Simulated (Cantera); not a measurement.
An isothermal, constant-pressure homogeneous reactor starts with 2.04 % C2H4, 0.613 % O2, 97.3 % N2, at 1450 K and 0.510 bar.

Detailed kinetics in Cantera: GRI-Mech 3.0 (53 species, 325 reactions). GRI-Mech 3.0 was tuned for natural gas; its chemistry of ethylene as a main component is partial and can be far from experiment. GRI-Mech 3.0 stops at C3 and has no aromatics, soot or wall deposition, so with more carbon than oxygen in the feed, carbon stays in small species such as C2H2 where larger ones or solid carbon would form.

x: mole fraction; the columns are a selection and need not sum to one.

| t (s) | x C2H4 | x O2 | x N2O | x HCO | x CH2O | x C2H2 | x CH3 |
|---|---|---|---|---|---|---|---|
| 4.00e-6 | 0.0204 | 0.00613 | <1e-12 | 6.34e-12 | 1.26e-11 | 2.43e-7 | 1.25e-11 |
| 1.39e-5 | 0.0204 | 0.00613 | <1e-12 | 2.82e-11 | 1.39e-10 | 8.41e-7 | 2.05e-10 |
| 4.80e-5 | 0.0204 | 0.00613 | <1e-12 | 1.80e-10 | [?] | [?] | [?] |
| 0.000167 | 0.0204 | 0.00613 | <1e-12 | [?] | [?] | [?] | [?] |
| 0.000577 | 0.0129 | 0.00351 | 8.65e-10 | 2.68e-6 | 0.000122 | 0.00461 | 0.000292 |
| 0.00200 | 0.00480 | 0.00112 | 1.15e-9 | 1.13e-7 | 1.49e-5 | 0.0109 | 0.000109 |
| 0.00693 | 0.00115 | 0.000428 | 8.34e-10 | 6.58e-9 | 1.80e-6 | 0.0141 | 4.56e-5 |
| 0.0240 | 0.000202 | 0.000156 | 4.10e-10 | 5.69e-10 | 3.13e-7 | 0.0149 | 1.92e-5 |
| 0.0833 | 8.30e-5 | 4.44e-5 | 1.21e-10 | 8.59e-11 | 7.38e-8 | 0.0150 | 7.76e-6 |
| 0.289 | 7.10e-5 | 7.60e-6 | 1.33e-11 | 2.33e-11 | 1.43e-8 | 0.0149 | 3.67e-6 |
| 1.00 | 7.00e-5 | 1.71e-7 | <1e-12 | 1.59e-11 | 3.29e-9 | 0.0149 | 2.87e-6 |

Some entries are withheld; supply them.


- 4.80e-5, x CH2O: 2.25e-9
- 4.80e-5, x C2H2: 2.93e-6
- 4.80e-5, x CH3: 3.77e-9
- 0.000167, x HCO: 9.16e-9
- 0.000167, x CH2O: 1.89e-7
- 0.000167, x C2H2: 1.15e-5
- 0.000167, x CH3: 3.18e-7
